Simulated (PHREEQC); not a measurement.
## Reverse-osmosis permeate: speciation

Synthetic water in mg/kgw, 45 °C, pH 5.66, pe 12.8: Na 1.65; K 0.293; Ca 0.328; Mg 0.115; Cl 0.318; S(6) as SO4 0.506; Alkalinity as HCO3 5.33; Cd 0.00482; Si as SiO2 0.0624; Ba 0.0348.

Valence states are taken as typed.

The numbers come from PHREEQC with the ion-association model, wateq4f.dat.

Each row changes one thing in this solution. This is a speciation only: nothing precipitates in the calculation.

```tsv
case	CO2 (mol/kgw)	HCO3- (mol/kgw)	CaHCO3+ (mol/kgw)	CaSO4 (mol/kgw)	MgSO4 (mol/kgw)	MgHCO3+ (mol/kgw)	SI of Barite (BaSO4)	SI of Quartz (SiO2)
as made	0.000376	8.95e-5	1.08e-8	9.14e-9	8.44e-9	5.31e-9	-2.20	-2.28
Si from 0.0624 to 0.125 mg/kgw	0.000376	8.95e-5	1.08e-8	9.14e-9	8.44e-9	5.31e-9	-2.20	-1.98
pH from 5.66 to 5.96 at the same alkalinity	0.000186	8.84e-5	1.07e-8	9.14e-9	8.44e-9	5.25e-9	-2.20	-2.28
all concentrations times 4 at the same typed pH	0.00146	?	1.60e-7	1.29e-7	1.20e-7	7.86e-8	-1.05	?
```

Q: What belongs in the gaps?

A: 
- all concentrations times 4 at the same typed pH, HCO3- (mol/kgw): 0.000351
- all concentrations times 4 at the same typed pH, SI of Quartz (SiO2): -1.68

Complexes and solids missing from the database can't appear. At this temperature some constants are extrapolated from 25 °C, and those without enthalpy data are left unchanged.
